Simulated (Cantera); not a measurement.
Charge: 1 mol TEOS, a varied amount of N2O, 30 mol N2, equilibrated at 1.10 mbar.

Cantera equilibrium calculation (NASA polynomials, part measured and part estimated; ideal gas, pure solids and liquids). Candidate condensed phases: C, C6H6, C7H8, C8H18, H2O, Si, SiC, SiO2, Si2N2O, Si3N4; 151 gas species. The feed counts by its element totals alone. Mutual solubility and eutectic melting of coexisting phases are not modelled. The tables hold silica as quartz up to 1696 K and as liquid above; real silica turns to tridymite and cristobalite and melts near 1996 K. Kinetics and transport are ignored.

Stable condensed phases, one row left out:

```
T in K \ n(N2O) in mol
         5.9 6.8 7.8   9  10  12  14  16  18  21  24  27  32
   1698    A   A   A   A   A   A   A   A   A   A   A   A   A
   1598    A   A   A   A   A   A   A   A   A   A   A   A   A
   1498    A   A   A   A   A   A   A   A   A   A   A   A   A
   1298    B   A   A   A   A   A   A   A   A   A   A   A   A
   1198    B   A   A   A   A   A   A   A   A   A   A   A   A
   1098    B   A   A   A   A   A   A   A   A   A   A   A   A
    998    C   A   A   A   A   A   A   A   A   A   A   A   A
    898    C   A   A   A   A   A   A   A   A   A   A   A   A
    798    C   A   A   A   A   A   A   A   A   A   A   A   A
    698    C   C   C   A   A   A   A   A   A   A   A   A   A
    598    C   C   C   C   C   C   C   A   A   A   A   A   A
```

A: SiO2; B: SiO2 + Si2N2O; C: C + SiO2.

Give the row for 1398 K.

5.9: SiO2 + Si2N2O; 6.8: SiO2; 7.8: SiO2; 9: SiO2; 10: SiO2; 12: SiO2; 14: SiO2; 16: SiO2; 18: SiO2; 21: SiO2; 24: SiO2; 27: SiO2; 32: SiO2.
